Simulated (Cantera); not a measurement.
An isothermal, constant-pressure homogeneous reactor starts with 0.138 % C₂H₄, 0.989 % O₂, 98.9 % N₂, at 1000 K and 2.60 bar.

Computed with Cantera and GRI-Mech 3.0 (53 species, 325 reactions). GRI-Mech 3.0 was tuned for natural gas; its chemistry of ethylene as a main component is partial and can be far from experiment.

Problem. Predict: x(O₂) at 8.00 s; x(O) at 8.00 s.

Solution. 
```json
{
  "x(O₂) at 8.00 s": "0.00601 (gas-phase equilibrium 0.00573)",
  "x(O) at 8.00 s": "2.40e-8 (gas-phase equilibrium 7.43e-12)"
}
```
